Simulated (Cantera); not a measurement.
# Adiabatic ignition

An adiabatic, constant-pressure homogeneous reactor starts with CO : H₂ : CH₄ : O₂ : N₂ = 1 : 0.13 : 0.033 : 0.574 : 3.4 (molar parts), at 1650 K and 263 Torr.

Detailed kinetics in Cantera: GRI-Mech 3.0 (53 species, 325 reactions).

```json
[
 {"t (s)": "6.00e-6", "T (K)": "1650", "x CO": "0.195", "x H₂": "0.0253", "x CH₄": "0.00642", "x H₂O₂": "5.44e-10", "x CH₂O": "1.46e-9", "x C₂H₂": "<1e-12"},
 {"t (s)": "1.33e-5", "T (K)": "1650", "x CO": "0.195", "x H₂": "0.0253", "x CH₄": "0.00642", "x H₂O₂": "1.56e-9", "x CH₂O": "1.62e-8", "x C₂H₂": "<1e-12"},
 {"t (s)": "2.94e-5", "T (K)": "1650", "x CO": "0.195", "x H₂": "0.0253", "x CH₄": "0.00640", "x H₂O₂": "3.59e-9", "x CH₂O": "4.76e-7", "x C₂H₂": "<1e-12"},
 {"t (s)": "6.51e-5", "T (K)": "1673", "x CO": "0.193", "x H₂": "0.0217", "x CH₄": "0.00394", "x H₂O₂": "2.69e-7", "x CH₂O": "0.000352", "x C₂H₂": "4.41e-7"},
 {"t (s)": "0.000144", "T (K)": "1837", "x CO": "0.138", "x H₂": "0.00451", "x CH₄": "<1e-12", "x H₂O₂": "7.92e-8", "x CH₂O": "6.33e-11", "x C₂H₂": "<1e-12"},
 {"t (s)": "0.000319", "T (K)": "1952", "x CO": "0.122", "x H₂": "0.00511", "x CH₄": "<1e-12", "x H₂O₂": "5.34e-8", "x CH₂O": "4.67e-11", "x C₂H₂": "<1e-12"},
 {"t (s)": "0.000706", "T (K)": "2103", "x CO": "0.119", "x H₂": "0.00518", "x CH₄": "<1e-12", "x H₂O₂": "3.44e-8", "x CH₂O": "3.97e-11", "x C₂H₂": "<1e-12"},
 {"t (s)": "0.00156", "T (K)": "2290", "x CO": "0.112", "x H₂": "0.00480", "x CH₄": "<1e-12", "x H₂O₂": "2.12e-8", "x CH₂O": "3.86e-11", "x C₂H₂": "<1e-12"},
 {"t (s)": "0.00346", "T (K)": "2481", "x CO": "0.101", "x H₂": "0.00407", "x CH₄": "<1e-12", "x H₂O₂": "1.77e-8", "x CH₂O": "3.84e-11", "x C₂H₂": "<1e-12"},
 {"t (s)": "0.00765", "T (K)": "2606", "x CO": "0.0917", "x H₂": "0.00349", "x CH₄": "<1e-12", "x H₂O₂": "2.46e-8", "x CH₂O": "4.11e-11", "x C₂H₂": "<1e-12"},
 {"t (s)": "0.0169", "T (K)": "2624", "x CO": "0.0899", "x H₂": "0.00340", "x CH₄": "<1e-12", "x H₂O₂": "2.64e-8", "x CH₂O": "4.28e-11", "x C₂H₂": "<1e-12"},
 {"t (s)": "0.0375", "T (K)": "2623", "x CO": "0.0899", "x H₂": "0.00341", "x CH₄": "<1e-12", "x H₂O₂": "2.62e-8", "x CH₂O": "4.30e-11", "x C₂H₂": "<1e-12"},
 {"t (s)": "0.0830", "T (K)": "2623", "x CO": "0.0899", "x H₂": "0.00341", "x CH₄": "<1e-12", "x H₂O₂": "2.62e-8", "x CH₂O": "4.30e-11", "x C₂H₂": "<1e-12"},
 {"t (s)": "0.184", "T (K)": "2623", "x CO": "0.0899", "x H₂": "0.00341", "x CH₄": "<1e-12", "x H₂O₂": "2.62e-8", "x CH₂O": "4.30e-11", "x C₂H₂": "<1e-12"},
 {"t (s)": "0.407", "T (K)": "2623", "x CO": "0.0899", "x H₂": "0.00341", "x CH₄": "<1e-12", "x H₂O₂": "2.62e-8", "x CH₂O": "4.30e-11", "x C₂H₂": "<1e-12"},
 {"t (s)": "0.900", "T (K)": "2623", "x CO": "0.0899", "x H₂": "0.00341", "x CH₄": "<1e-12", "x H₂O₂": "2.62e-8", "x CH₂O": "4.30e-11", "x C₂H₂": "<1e-12"}
]
```
x: mole fraction; the columns are a selection and need not sum to one.

The time of steepest temperature rise is 71.9 µs and the temperature at 0.900 s is 2623 K. The equilibrium temperature comes out as 2623 K and the x(CO) at 0.900 s is 0.0899 (gas-phase equilibrium 0.0899). The x(H₂) at 0.900 s comes out as 0.00341 (gas-phase equilibrium 0.00341) and the x(CH₄) at 0.900 s is <1e-12 (gas-phase equilibrium <1e-12).
